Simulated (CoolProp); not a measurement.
The fluid at 298.15 K and 1.86 MPa is throttled through a valve to 0.189 MPa with no heat exchange. The same conditions are run with several fluids, on thermodynamics alone (safety and materials aside).

Model: reference Helmholtz-energy equation of state of each fluid (propylene: Lemmon 2013; R227EA: Lemmon 2016; fluoroethane (R161): Wu 2012; R1233zd(E): Akasaka 2022; R1234ze(E): Thol 2016), in CoolProp.

```json
[
 {"fluid": "propylene", "temperature change (K)": "___", "final phase": "two-phase, vapour fraction 0.334", "final density (kg/m³)": "12.5"},
 {"fluid": "R227EA", "temperature change (K)": "___", "final phase": "___", "final density (kg/m³)": "62.4"},
 {"fluid": "fluoroethane (R161)", "temperature change (K)": "-48.0", "final phase": "two-phase, vapour fraction 0.253", "final density (kg/m³)": "18.0"},
 {"fluid": "R1233zd(E)", "temperature change (K)": "+0.5", "final phase": "liquid", "final density (kg/m³)": "1260"},
 {"fluid": "R1234ze(E)", "temperature change (K)": "-28.6", "final phase": "two-phase, vapour fraction 0.208", "final density (kg/m³)": "48.0"}
]
```

Task: Some entries are withheld; supply them.

Result: 
- propylene, temperature change (K): -57.9
- R227EA, temperature change (K): -25.9
- R227EA, final phase: two-phase, vapour fraction 0.238
